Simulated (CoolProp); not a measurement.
The fluid at 286.16 K and 10.9 MPa flows at 5.8 m/s in a round tube of 50 mm bore and 0.25 µm roughness, fully developed (64/Re and Nu = 3.66 if laminar; Colebrook and Gnielinski if turbulent). The same conditions are run with several fluids, on thermodynamics alone (safety and materials aside).

The numbers come from the reference Helmholtz-energy equation of state of each fluid (o-xylene: Zhou 2012; methanol: de Reuck 1993; R1234yf: Lemmon 2022; R227EA: Lemmon 2016; R141b: Lemmon 2006) in CoolProp.

```tsv
fluid	Reynolds number	Darcy friction factor	pressure drop (Pa/m)	heat-transfer coefficient (W/(m² K))	mass flow (kg/h)
o-xylene	262000	0.0149	___	4880	36600
methanol	337000	0.0142	3860	7700	33100
R1234yf	1650000	0.0109	4330	7300	48500
R227EA	1270000	___	___	6690	61200
R141b	704000	0.0125	5350	6010	52300
```

Q: What belongs in the gaps?

A: 
- o-xylene, pressure drop (Pa/m): 4470
- R227EA, Darcy friction factor: 0.0113
- R227EA, pressure drop (Pa/m): 5680

Transport values come from each fluid's own correlations; those of R1234yf, R227EA, R141b are estimates that may be off by 10 % or more.
